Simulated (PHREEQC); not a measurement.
PHREEQC input (ion-association model, wateq4f.dat):

```
SOLUTION 1
  temp 85
  units mol/kgw
  pH 7 charge
  F 0.091435
  N(-3) 0.000195
  Si 6e-05
  Cl 6.5e-05
END
```

Output (species under 1e-08 mol/kgw left out):

```
Initial solution 1.

-----------------------------Solution composition------------------------------

	Elements           Molality       Moles

	Cl                6.500e-05   6.500e-05
	F                 9.144e-02   9.144e-02
	N(-3)             1.950e-04   1.950e-04
	Si                6.000e-05   6.000e-05

----------------------------Description of solution----------------------------

                                       pH  =   2.325      Charge balance
                                       pe  =   4.000
                        Activity of water  =   0.998
                 Ionic strength (mol/kgw)  =   5.377e-03
                       Mass of water (kg)  =   1.000e+00
                 Total alkalinity (eq/kg)  =  -9.131e-02
                       Temperature (°C)  =  85.00
                  Electrical balance (eq)  =  -1.091e-13
 Percent error, 100*(Cat-|An|)/(Cat+|An|)  =  -0.00
                               Iterations  =  11
                                  Total H  = 1.111043e+02
                                  Total O  = 5.550622e+01

----------------------------Distribution of species----------------------------

                                               Log       Log       Log    mole V
   Species          Molality    Activity  Molality  Activity     Gamma  cm³/mol

   H+              5.122e-03   4.729e-03    -2.291    -2.325    -0.035      0.00
   H2O             5.551e+01   9.984e-01     1.744    -0.001     0.000     18.60
Cl            6.500e-05
   Cl-             6.500e-05   5.943e-05    -4.187    -4.226    -0.039     (0)
F             9.144e-02
   HF              8.144e-02   8.154e-02    -1.089    -1.089     0.001     (0)
   F-              3.819e-03   3.491e-03    -2.418    -2.457    -0.039     (0)
   H2F2            1.595e-03   1.597e-03    -2.797    -2.797     0.001     (0)
   HF2-            1.313e-03   1.200e-03    -2.882    -2.921    -0.039     (0)
   SiF6-2          6.000e-05   4.240e-05    -4.222    -4.373    -0.151     (0)
N(-3)         1.950e-04
   NH4+            1.950e-04   1.784e-04    -3.710    -3.749    -0.039     (0)
Si            6.000e-05
   SiF6-2          6.000e-05   4.240e-05    -4.222    -4.373    -0.151     (0)

------------------------------Saturation indices-------------------------------

  Phase               SI** log IAP   log K(358 K,   1 atm)

  Chalcedony       -5.54     -8.51   -2.97  SiO2
  Cristobalite     -5.60     -8.51   -2.91  SiO2
  H2(g)           -12.65    -16.02   -3.37  H2
  H2O(g)           -0.22     -0.00    0.22  H2O
  NH3(g)           -9.91     -9.15    0.77  NH3
  O2(g)           -41.12    -44.23   -3.11  O2
  Quartz           -5.27     -8.51   -3.24  SiO2
  Silicagel        -6.04     -8.51   -2.47  SiO2
  SiO2(a)          -6.21     -8.51   -2.30  SiO2

**For a gas, SI = log10(fugacity). Fugacity = pressure * phi / 1 atm.
  For ideal gases, phi = 1.
```

This is a speciation only: nothing precipitates in the calculation. Complexes and solids missing from the database can't appear. At this temperature some constants are extrapolated from 25 °C, and those without enthalpy data are left unchanged. SiF6-2 is the database's only silicon fluoride. Rows of some solids may be left out of the saturation table. The pe isn't typed and stays at its default of 4, so the indices of metals, sulfur and redox gases mean little. Solids whose constants lack an enthalpy keep their 25 °C log K in the table.
